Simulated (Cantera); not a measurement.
An isothermal, constant-pressure homogeneous reactor starts with CH4 : H2O = 1 : 1.4 (molar parts), at 1673 K and 48000 Pa. Integrator tolerance rtol = 1e-08.

Model: GRI-Mech 3.0 (53 species, 325 reactions), integrated in Cantera.

### Question
What does this change do: H2O 1.4 to 0.66 parts?

### Answer
| quantity | before | after |
|---|---|---|
| x(CH4) at 3.00 s | 0.0126 (gas-phase equilibrium 1.34e-7) | 0.0172 (gas-phase equilibrium 0.0104) |
| x(H2O) at 3.00 s | 0.142 (gas-phase equilibrium 0.0829) | 0.0482 (gas-phase equilibrium 1.21e-6) |
| x(C2H2) at 3.00 s | 0.0216 (gas-phase equilibrium 9.29e-12) | 0.0704 (gas-phase equilibrium 0.0456) |
| x(CH2O) at 3.00 s | 1.08e-7 (gas-phase equilibrium 3.07e-8) | 5.44e-8 (gas-phase equilibrium 3.03e-8) |
| x(H2O2) at 3.00 s | <1e-12 (gas-phase equilibrium <1e-12) | <1e-12 (gas-phase equilibrium <1e-12) |
GRI-Mech 3.0 stops at C3 and has no aromatics, soot or wall deposition, so with more carbon than oxygen in the feed, carbon stays in small species such as C2H2 where larger ones or solid carbon would form.

### Question
What does this change do: temperature 1673 to 1748 K?

### Answer
| quantity | before | after |
|---|---|---|
| x(CH4) at 3.00 s | 0.0126 (gas-phase equilibrium 1.34e-7) | 0.00420 (gas-phase equilibrium 6.65e-8) |
| x(H2O) at 3.00 s | 0.142 (gas-phase equilibrium 0.0829) | 0.0978 (gas-phase equilibrium 0.0835) |
| x(C2H2) at 3.00 s | 0.0216 (gas-phase equilibrium 9.29e-12) | 0.00466 (gas-phase equilibrium 7.96e-12) |
| x(CH2O) at 3.00 s | 1.08e-7 (gas-phase equilibrium 3.07e-8) | 6.64e-8 (gas-phase equilibrium 3.04e-8) |
| x(H2O2) at 3.00 s | <1e-12 (gas-phase equilibrium <1e-12) | <1e-12 (gas-phase equilibrium <1e-12) |
